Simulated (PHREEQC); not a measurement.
0.015 g of hydrous ferric oxide (600 m²/g; 0.2 weak and 0.005 strong sites per Fe, Dzombak-Morel constants, diffuse double layer) in 1 kg of water with 0.3 mol/kgw of an inert sodium salt and 1.6e-05 mol/kgw CdCl2, at 25 °C; the pH is set by adding NaOH or the inert anion's acid. Oxygen alone is held at its pressure in air (log pO2 = -0.68). No CO2 enters from the air. No solid was allowed to form.

Base run: PHREEQC, ion-association model, wateq4f.dat. Each further column changes one thing. The table gives surface charge σ (C/m²).

```tsv
pH	base	background salt from 0.3 to 0.03 mol/kgw	oxide from 0.015 to 0.075 g/kgw	9.6e-05 mol/kgw MgCl2 added
3	0.368	0.350	0.368	0.368
3.75	0.357	0.297	0.357	0.357
4.5	0.318	0.213	0.318	0.318
5.25	0.240	0.133	0.240	0.240
6	0.155	0.075	0.155	0.155
6.75	0.087	0.038	0.087	0.087
7.5	0.040	0.017	0.039	0.041
8.25	0.017	0.008	0.002	0.020
9	0.002	0.003	-0.039	0.013
```

The oxide is taken as insoluble; below pH 4 it would dissolve.
